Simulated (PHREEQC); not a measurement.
0.55 g of hydrous ferric oxide (600 m²/g; 0.2 weak and 0.005 strong sites per Fe, Dzombak-Morel constants, diffuse double layer) in 1 kg of water with 0.1 mol/kgw of an inert sodium salt and 9.1e-06 mol NaAsO2, 6.2e-05 mol ZnCl2 and 0.0003 mol MnCl2, at 25 °C; the pH is set by adding NaOH or the inert anion's acid. The system is closed to oxygen. No CO2 enters from the air. No solid was allowed to form.

The series has 17 steps of pH, from 3 to 9.

Computed with PHREEQC (ion-association model, wateq4f.dat).

Question: Near which pH is half of the Zn sorbed, and on which side is more sorbed?

Answer: Near pH 6.4, with more sorbed at higher pH.

Question: Near which pH is half of the Mn sorbed, and on which side is more sorbed?

Answer: Near pH 7.6, with more sorbed at higher pH.

Question: At which pH does the surface charge pass through zero?

Answer: Near pH 8.8.

The oxide is taken as insoluble; below pH 4 it would dissolve.
